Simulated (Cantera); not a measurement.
An adiabatic, constant-pressure homogeneous reactor starts with C3H8 : O2 : N2 : H2O : CO2 = 1 : 9.26 : 31.5 : 3.2 : 1.3 (molar parts), equivalence ratio 0.54, at 1325 K and 0.860 bar.

Detailed kinetics in Cantera: GRI-Mech 3.0 (53 species, 325 reactions). GRI-Mech 3.0 was tuned for natural gas; its chemistry of propane as a main component is partial and can be far from experiment.

x: mole fraction; the columns are a selection and need not sum to one.

| t (s) | T (K) | x C3H8 | x O2 | x H2O | x CH2 | x H2O2 | x CH2CO | x HCO |
|---|---|---|---|---|---|---|---|---|
| 4.00e-6 | 1325 | 0.0216 | 0.200 | 0.0692 | 2.78e-11 | 1.00e-8 | 4.82e-11 | 3.74e-12 |
| 1.23e-5 | 1325 | 0.0216 | 0.200 | 0.0692 | 2.24e-10 | 1.60e-7 | 2.42e-9 | 4.77e-11 |
| 3.80e-5 | 1324 | 0.0214 | 0.200 | 0.0692 | 2.51e-9 | 1.47e-6 | 8.94e-8 | ___ |
| 0.000117 | 1324 | 0.0206 | 0.200 | 0.0695 | 8.59e-9 | 2.58e-6 | 3.09e-6 | ___ |
| 0.000360 | 1327 | 0.0174 | 0.198 | 0.0708 | 1.71e-8 | 5.20e-6 | 5.95e-5 | ___ |
| 0.00111 | 2268 | <1e-12 | 0.0901 | 0.143 | <1e-12 | 1.56e-7 | <1e-12 | ___ |
| 0.00342 | 2322 | <1e-12 | 0.0893 | 0.146 | <1e-12 | 1.89e-7 | <1e-12 | 2.81e-10 |
| 0.0105 | 2321 | <1e-12 | 0.0890 | 0.146 | <1e-12 | 1.88e-7 | <1e-12 | 2.78e-10 |
| 0.0324 | 2318 | <1e-12 | 0.0880 | 0.146 | <1e-12 | 1.86e-7 | <1e-12 | 2.70e-10 |
| 0.0999 | 2312 | <1e-12 | 0.0862 | 0.146 | <1e-12 | 1.81e-7 | <1e-12 | 2.55e-10 |
| 0.308 | 2308 | <1e-12 | 0.0850 | 0.146 | <1e-12 | 1.79e-7 | <1e-12 | 2.46e-10 |
| 0.948 | 2308 | <1e-12 | 0.0849 | 0.146 | <1e-12 | 1.78e-7 | <1e-12 | 2.45e-10 |
| 2.92 | 2308 | <1e-12 | 0.0849 | 0.146 | <1e-12 | 1.78e-7 | <1e-12 | 2.45e-10 |
| 9.00 | 2308 | <1e-12 | 0.0849 | 0.146 | <1e-12 | 1.78e-7 | <1e-12 | 2.45e-10 |

Task: Fill in the missing entries.

Result: 
- 3.80e-5, x HCO: 1.33e-9
- 0.000117, x HCO: 1.74e-8
- 0.000360, x HCO: 1.20e-7
- 0.00111, x HCO: 1.10e-9
